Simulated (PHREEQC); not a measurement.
Part of a PHREEQC output (ion-association model, wateq4f.dat) (species under 1e-09 mol/kgw left out):

```
Initial solution 1.

-----------------------------Solution composition------------------------------

	Elements           Molality       Moles

	Cd                1.400e-03   1.400e-03
	I                 2.800e-03   2.800e-03

----------------------------Description of solution----------------------------

                                       pH  =   6.546      Charge balance
                                       pe  =   4.000
                        Activity of water  =   1.000
                 Ionic strength (mol/kgw)  =   3.561e-03
                       Mass of water (kg)  =   1.000e+00
                 Total alkalinity (eq/kg)  =  -2.334e-20
                       Temperature (°C)  =  25.00
                  Electrical balance (eq)  =  -7.519e-18
 Percent error, 100*(Cat-|An|)/(Cat+|An|)  =  -0.00
                               Iterations  =   4
                                  Total H  = 1.110124e+02
                                  Total O  = 5.550622e+01

----------------------------Distribution of species----------------------------

                                               Log       Log       Log    mole V
   Species          Molality    Activity  Molality  Activity     Gamma  cm³/mol

   H+              3.017e-07   2.843e-07    -6.520    -6.546    -0.026      0.00
   OH-             3.760e-08   3.521e-08    -7.425    -7.453    -0.028     (0)
   H2O             5.551e+01   9.999e-01     1.744    -0.000     0.000     18.07
Cd            1.400e-03
   Cd+2            1.089e-03   8.400e-04    -2.963    -3.076    -0.113     (0)
   CdI+            2.933e-04   2.749e-04    -3.533    -3.561    -0.028     (0)
   CdI2            1.752e-05   1.754e-05    -4.756    -4.756     0.000     (0)
   CdOH+           2.622e-07   2.458e-07    -6.581    -6.609    -0.028     (0)
   Cd2OH+3         1.813e-09   1.011e-09    -8.742    -8.995    -0.254     (0)
I             2.800e-03
   I-              2.472e-03   2.316e-03    -2.607    -2.635    -0.028     (0)
   CdI+            2.933e-04   2.749e-04    -3.533    -3.561    -0.028     (0)
   CdI2            1.752e-05   1.754e-05    -4.756    -4.756     0.000     (0)

------------------------------Saturation indices-------------------------------

  Phase               SI** log IAP   log K(298 K,   1 atm)

  Cd(gamma)       -24.67    -11.08   13.59  Cd
  Cd(OH)2          -3.63     10.02   13.65  Cd(OH)2
  Cd(OH)2(a)       -3.71     10.02   13.73  Cd(OH)2
  CdI2             -4.74     -8.35   -3.61  CdI2
  CdMetal         -24.57    -11.08   13.49  Cd
  H2(g)           -21.09    -24.24   -3.15  H2
  H2O(g)           -1.51     -0.00    1.51  H2O
  Monteponite      -3.75     10.02   13.77  CdO
  O2(g)           -41.00    -43.90   -2.89  O2

**For a gas, SI = log10(fugacity). Fugacity = pressure * phi / 1 atm.
  For ideal gases, phi = 1.
```

What share of the Cd does its main species hold, and what mean charge does dissolved Cd carry?

Cd+2 holds 78 % of the Cd; over all its species the charge per Cd is 1.77.

No solid was allowed to form. Rows of some solids may be left out of the saturation table. The pe isn't typed and stays at its default of 4, so the indices of metals, sulfur and redox gases mean little.
